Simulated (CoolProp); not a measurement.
CHF3 (R23) at 268.68 K and 1.86 MPa is compressed adiabatically to 9.56 MPa with isentropic efficiency 0.9. Each further row changes one setting.

Values from CoolProp's reference Helmholtz-energy equation of state, Penoncello 2003.

| case | work (kJ/kg) | final temperature (K) | final density (kg/m³) |
|---|---|---|---|
| as stated | … | … | 315 |
| efficiency 1 | … | … | … |
| efficiency 0.65 | … | … | … |

**Question.** Complete the blanks.

**Answer.** 
- as stated, work (kJ/kg): 47.6
- as stated, final temperature (K): 375.5
- efficiency 1, work (kJ/kg): 42.8
- efficiency 1, final temperature (K): 372.3
- efficiency 1, final density (kg/m³): 325
- efficiency 0.65, work (kJ/kg): 65.9
- efficiency 0.65, final temperature (K): 388.7
- efficiency 0.65, final density (kg/m³): 284
